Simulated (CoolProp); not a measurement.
A single-stage vapour-compression cycle with the fluid: evaporating at 217.15 K (dew point), condensing at 277.15 K (bubble point), superheat 2 K, subcooling 8 K, compressor efficiency 0.65, no pressure losses. The same conditions are run with several fluids, on thermodynamics alone (safety and materials aside).

Model: reference Helmholtz-energy equation of state of each fluid (nitrous oxide: Lemmon 2006; C2F6 (R116): Lemmon 2006; R1123: Akasaka 2020; R410A: Lemmon 2003; ethane: Bücker 2006; R143a: Lemmon and Jacobsen 2000), in CoolProp. Blends and air are pseudo-pure fits.

| fluid | cooling COP | pressure ratio | discharge temperature (K) | refrigerating effect (kJ/kg) | volumetric capacity (kJ/m³) |
|---|---|---|---|---|---|
| nitrous oxide | ___ | 6.79 | 388.5 | 236 | 3160 |
| C2F6 (R116) | 1.41 | 7.07 | 290.7 | ___ | ___ |
| R1123 | 1.85 | 9.24 | ___ | 152 | 944 |
| R410A | 1.89 | 11.4 | 361.6 | ___ | 673 |
| ethane | 1.71 | 5.94 | ___ | 292 | ___ |
| R143a | 1.89 | ___ | 325.4 | 162 | 509 |

Problem. Complete the blanks.

Solution. 
- nitrous oxide, cooling COP: 1.70
- C2F6 (R116), refrigerating effect (kJ/kg): 49.8
- C2F6 (R116), volumetric capacity (kJ/m³): 1200
- R1123, discharge temperature (K): 332.7
- R410A, refrigerating effect (kJ/kg): 204
- ethane, discharge temperature (K): 337.6
- ethane, volumetric capacity (kJ/m³): 2350
- R143a, pressure ratio: 10.7
